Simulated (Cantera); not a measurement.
Feed: 1 mol Si, 0.0035 mol O2, 510 mol H2.

Method: chemical equilibrium by Gibbs-energy minimisation in Cantera with the NASA 1993 tables (ideal gas, pure condensed phases). Candidate condensed phases: H2O, Si, SiO2; 18 gas species. Mutual solubility and eutectic melting of coexisting phases are not modelled. The tables hold silica as quartz up to 1696 K and as liquid above; real silica turns to tridymite and cristobalite and melts near 1996 K. The numbers say what is thermodynamically allowed, not how fast it happens.

Stable condensed phases, one row left out:

```
T in K \ P in Pa
            0.10       1      10     100    1000   10000  100000 1000000
   1823        A       A       A       A       B       B       B       B
   1773        A       A       A       A       B       B       B       B
   1723        A       A       A       B       B       B       B       B
   1673        A       A       A       B       B       B       B       B
   1623        A       A       B       B       B       B       B       B
   1573        A       A       B       B       B       B       B       B
   1523        A       B       B       B       B       B       B       B
   1473        A       B       B       B       B       B       B       B
   1373        B       B       B       B       B       B       B       C
   1323        B       B       B       B       B       B       C       C
```

A: gas only; B: Si; C: Si + SiO2.

Q: Give the row for 1423 K.

A: 0.10: Si; 1: Si; 10: Si; 100: Si; 1000: Si; 10000: Si; 100000: Si; 1000000: Si + SiO2.
